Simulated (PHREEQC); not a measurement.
PHREEQC input (ion-association model, phreeqc.dat):

```
SOLUTION 1
  temp 25
  units mmol/kgw
  pH 7 charge
  F 29.2
  Si 4.7
  P 0.21
  N(5) 0.55
END
```

Output (species under 1e-10 mol/kgw left out):

```
Initial solution 1.

-----------------------------Solution composition------------------------------

	Elements           Molality       Moles

	F                 2.920e-02   2.920e-02
	N(5)              5.500e-04   5.500e-04
	P                 2.100e-04   2.100e-04
	Si                4.700e-03   4.700e-03

----------------------------Description of solution----------------------------

                                       pH  =   2.073      Charge balance
                                       pe  =   4.000
    Specific Conductance (µS/cm,  25°C)  = 3075
                        Density (g/cm³)  =   0.99755
                               Volume (L)  =   1.00324
                        Activity of water  =   1.000
                 Ionic strength (mol/kgw)  =   1.355e-02
                       Mass of water (kg)  =   1.000e+00
                 Total alkalinity (eq/kg)  =  -2.996e-02
                       Temperature (°C)  =  25.00
                  Electrical balance (eq)  =   3.686e-15
 Percent error, 100*(Cat-|An|)/(Cat+|An|)  =   0.00
                               Iterations  =   9
                                  Total H  = 1.110281e+02
                                  Total O  = 5.551076e+01

----------------------------Distribution of species----------------------------

                                               Log       Log       Log    mole V
   Species          Molality    Activity  Molality  Activity     Gamma  cm³/mol

   H+              9.362e-03   8.457e-03    -2.029    -2.073    -0.044      0.00
   H2O             5.551e+01   9.997e-01     1.744    -0.000     0.000     18.07
F             2.920e-02
   SiF6-2          4.187e-03   2.646e-03    -2.378    -2.577    -0.199     42.89
   HF              3.734e-03   3.746e-03    -2.428    -2.426     0.001     12.50
   F-              3.332e-04   2.953e-04    -3.477    -3.530    -0.052     -1.24
   HF2-            4.775e-06   4.245e-06    -5.321    -5.372    -0.051     22.14
N(5)          5.500e-04
   NO3-            5.500e-04   4.865e-04    -3.260    -3.313    -0.053     29.57
P             2.100e-04
   H3PO4           1.104e-04   1.107e-04    -3.957    -3.956     0.001     47.41
   H2PO4-          9.961e-05   8.894e-05    -4.002    -4.051    -0.049     33.30
   HPO4-2          1.033e-09   6.530e-10    -8.986    -9.185    -0.199      7.03
Si            4.700e-03
   SiF6-2          4.187e-03   2.646e-03    -2.378    -2.577    -0.199     42.89
   H4SiO4          5.128e-04   5.144e-04    -3.290    -3.289     0.001     52.08

------------------------------Saturation indices-------------------------------

  Phase               SI** log IAP   log K(298 K,   1 atm)

  Chalcedony        0.26     -3.29   -3.55  SiO2
  H2(g)           -12.19    -15.30   -3.10  H2
  H2O(g)           -1.50     -0.00    1.50  H2O
  O2(g)           -58.90    -61.79   -2.89  O2
  Quartz            0.69     -3.29   -3.98  SiO2
  SiO2(a)          -0.58     -3.29   -2.71  SiO2

**For a gas, SI = log10(fugacity). Fugacity = pressure * phi / 1 atm.
  For ideal gases, phi = 1.
```

Precipitation was switched off in this run. The solution is supersaturated, for example in Quartz (slow to form), Chalcedony (slow to form), so a real one may precipitate; this is no full list. Species that the database lacks are ignored. SiF6-2 is the database's only silicon fluoride. Rows of some solids may be left out of the saturation table. The pe isn't typed and stays at its default of 4, so the indices of metals, sulfur and redox gases mean little. The printed conductance leaves out ions that have no diffusion coefficient in the database.
